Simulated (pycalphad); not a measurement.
Effect of Si content in Ti-Si

Computed with pycalphad from the COST 507 light-alloy database (1999), at 1 atm. These are 1990s assessments: newer ones move some temperatures and phases. Amounts are mole fractions of atoms. Diffusion is slow at the low end, where real alloys seldom reach equilibrium.

```json
[
 {"alloy": "Ti-47.55Si (at.%)", "liquidus (K)": "2241", "first solid": "SI3TI5", "solidus (K)": "1843", "phases at 840 K": "SITI 0.56, SI4TI5 0.44"},
 {"alloy": "Ti-63.4Si (at.%)", "liquidus (K)": "1756", "first solid": "SITI", "solidus (K)": "1747", "phases at 840 K": "SI2TI 0.80, SITI 0.20"},
 {"alloy": "Ti-95.1Si (at.%)", "liquidus (K)": "1676", "first solid": "diamond (Si)", "solidus (K)": "1604", "phases at 840 K": "diamond (Si) 0.85, SI2TI 0.15"}
]
```

Database names, with the compositions (at.%) that they take in these runs: SI3TI5: Ti 60 Si 39; SI4TI5: Ti 56 Si 44; SITI: Ti 50 Si 50; SI2TI: Si 67 Ti 33.
